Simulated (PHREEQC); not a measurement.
Part of a PHREEQC output (ion-association model, phreeqc.dat) (species under 1e-09 mol/kgw left out):

```
Initial solution 1.

-----------------------------Solution composition------------------------------

	Elements           Molality       Moles

	C(4)              1.558e-05   1.558e-05  Equilibrium with CO2(g)
	F                 1.563e-02   1.563e-02
	K                 6.300e-04   6.300e-04
	S(6)              9.300e-05   9.300e-05

----------------------------Description of solution----------------------------

                                       pH  =   2.549      Charge balance
                                       pe  =   4.000
    Specific Conductance (µS/cm,  20°C)  = 1096
                        Density (g/cm³)  =   0.99840
                               Volume (L)  =   1.00195
                        Activity of water  =   1.000
                 Ionic strength (mol/kgw)  =   3.709e-03
                       Mass of water (kg)  =   1.000e+00
                 Total alkalinity (eq/kg)  =  -1.519e-02
                       Total CO2 (mol/kg)  =   1.558e-05
                       Temperature (°C)  =  20.00
                  Electrical balance (eq)  =   1.951e-14
 Percent error, 100*(Cat-|An|)/(Cat+|An|)  =   0.00
                               Iterations  =   8
                                  Total H  = 1.110276e+02
                                  Total O  = 5.550662e+01

----------------------------Distribution of species----------------------------

                                               Log       Log       Log    mole V
   Species          Molality    Activity  Molality  Activity     Gamma  cm³/mol

   H+              3.002e-03   2.827e-03    -2.523    -2.549    -0.026      0.00
   H2O             5.551e+01   9.997e-01     1.744    -0.000     0.000     18.05
C(4)          1.558e-05
   CO2             1.558e-05   1.559e-05    -4.807    -4.807     0.000     34.19
   HCO3-           2.440e-09   2.289e-09    -8.613    -8.640    -0.028     24.31
F             1.563e-02
   HF              1.202e-02   1.203e-02    -1.920    -1.920     0.000     12.26
   F-              3.315e-03   3.102e-03    -2.480    -2.508    -0.029     -1.36
   HF2-            1.467e-04   1.373e-04    -3.834    -3.862    -0.028     21.84
K             6.300e-04
   K+              6.298e-04   5.894e-04    -3.201    -3.230    -0.029      8.86
   KSO4-           2.405e-07   2.256e-07    -6.619    -6.647    -0.028     33.99
S(6)          9.300e-05
   SO4-2           7.706e-05   5.952e-05    -4.113    -4.225    -0.112     13.90
   HSO4-           1.570e-05   1.470e-05    -4.804    -4.833    -0.028     39.93
   KSO4-           2.405e-07   2.256e-07    -6.619    -6.647    -0.028     33.99

------------------------------Saturation indices-------------------------------

  Phase               SI** log IAP   log K(293 K,   1 atm)

  CO2(g)           -3.40     -4.81   -1.41  CO2	 Pressure   0.0 atm, phi 1.000
  H2(g)           -13.14    -16.23   -3.09  H2
  H2O(g)           -1.63     -0.00    1.63  H2O
  O2(g)           -58.72    -61.57   -2.85  O2

**For a gas, SI = log10(fugacity). Fugacity = pressure * phi / 1 atm.
  For ideal gases, phi = 1.
```

Task: What share of the F does its main species hold, and what mean charge does dissolved F carry?

Result: HF holds 77 % of the F; over all its species the charge per F is -0.22.

No solid was allowed to form. Rows of some solids may be left out of the saturation table. The pe isn't typed and stays at its default of 4, so the indices of metals, sulfur and redox gases mean little. The printed conductance leaves out ions that have no diffusion coefficient in the database.
